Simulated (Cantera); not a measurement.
Standard-state values (1 bar) from the NASA 1993 polynomials, evaluated with Cantera. Values are per mole of reaction as written; species without (g) are pure solids or liquids, kept so even where they would boil at 1 bar.

Question: Between 300 and 2798 K, where is each reaction favourable under standard conditions?
- 2 BF3(g) + N2(g) → 2 NF3(g) + 2 B

Answer: 
- 2 BF3(g) + N2(g) → 2 NF3(g) + 2 B: ΔG° is 2058 kJ at 300 K and 2379 kJ at 2798 K; it stays positive (K < 1). ΔH° is 2181 kJ and ΔS° -71 J/K at 2798 K.
